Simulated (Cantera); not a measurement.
Predominance diagram of Cu at 1475 K against the partial pressures of O2 and F2 (log10, bar). Source: NASA polynomial tables (part measured, part estimated), evaluated in Cantera. Candidates: Cu(l), CuF2(l), Cu2O(s). Only these pure phases compete in this equilibrium. 

```
log p(F2) \ log p(O2)
        columns: -9, -8.5, -7.9, -7.4, -6.9, -6.4, -5.8, -5.3, -4.8, -4.2, -3.7, -3.2, -2.6, -2.1, -1.6, -1.1, -0.5, 0
      1  A A A A A A A A A A A A A A A A A A
   -1.2  A A A A A A A A A A A A A A A A A A
   -3.4  A A A A A A A A A A A A A A A A A A
   -5.6  A A A A A A A A A A A A A A A A A A
   -7.8  A A A A A A A A A A A A A A A A A A
    -10  A A A A A A A A A A A A A A A A A A
  -12.2  B B B B B B B B B C C C C C C C C C
  -14.4  B B B B B B B B B C C C C C C C C C
  -16.6  B B B B B B B B B C C C C C C C C C
  -18.8  B B B B B B B B B C C C C C C C C C
    -21  B B B B B B B B B C C C C C C C C C
```

A: CuF2(l); B: Cu(l); C: Cu2O(s).
